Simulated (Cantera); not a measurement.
An isothermal, constant-pressure homogeneous reactor starts with CH₄ : H₂O = 1 : 4.2 (molar parts), at 2125 K and 10.0 bar.

Cantera simulation using GRI-Mech 3.0 (53 species, 325 reactions); the numbers are that mechanism's predictions, not measurements.

x: mole fraction; the columns are a selection and need not sum to one.

| t (s) | x CH₄ | x H₂O | x O₂ | x CH₂CO | x H₂O₂ | x C₂H | x CO |
|---|---|---|---|---|---|---|---|
| 5.00e-5 | 0.0335 | 0.654 | 2.27e-7 | 0.000166 | 3.37e-9 | 3.26e-6 | 0.0223 |
| 0.000123 | ? | 0.603 | ? | ? | ? | ? | ? |
| 0.000303 | 0.0143 | 0.540 | 9.75e-8 | 7.30e-5 | 1.74e-9 | 1.63e-6 | 0.0604 |
| 0.000745 | 0.00912 | 0.476 | 6.51e-8 | 2.65e-5 | 1.14e-9 | 6.23e-7 | 0.0896 |
| 0.00183 | 0.00321 | 0.433 | 4.96e-8 | 3.92e-6 | 8.44e-10 | 8.95e-8 | 0.111 |
| 0.00451 | 0.000140 | 0.422 | 4.59e-8 | 4.40e-8 | 7.81e-10 | 5.68e-10 | 0.116 |
| 0.0111 | 5.60e-8 | 0.422 | 4.62e-8 | 9.51e-12 | 7.87e-10 | <1e-12 | 0.117 |
| 0.0273 | 4.68e-8 | 0.422 | 4.62e-8 | 8.01e-12 | 7.87e-10 | <1e-12 | 0.117 |
| 0.0671 | 4.68e-8 | 0.422 | 4.62e-8 | 8.01e-12 | 7.87e-10 | <1e-12 | 0.117 |
| 0.165 | 4.68e-8 | 0.422 | 4.62e-8 | 8.01e-12 | 7.87e-10 | <1e-12 | 0.117 |
| 0.406 | 4.68e-8 | 0.422 | 4.62e-8 | 8.01e-12 | 7.87e-10 | <1e-12 | 0.117 |
| 1.00 | 4.68e-8 | 0.422 | 4.62e-8 | 8.01e-12 | 7.87e-10 | <1e-12 | 0.117 |

Question: Complete the blanks.

Answer: 
- 0.000123, x CH₄: 0.0202
- 0.000123, x O₂: 1.50e-7
- 0.000123, x CH₂CO: 0.000129
- 0.000123, x H₂O₂: 2.57e-9
- 0.000123, x C₂H: 2.71e-6
- 0.000123, x CO: 0.0371
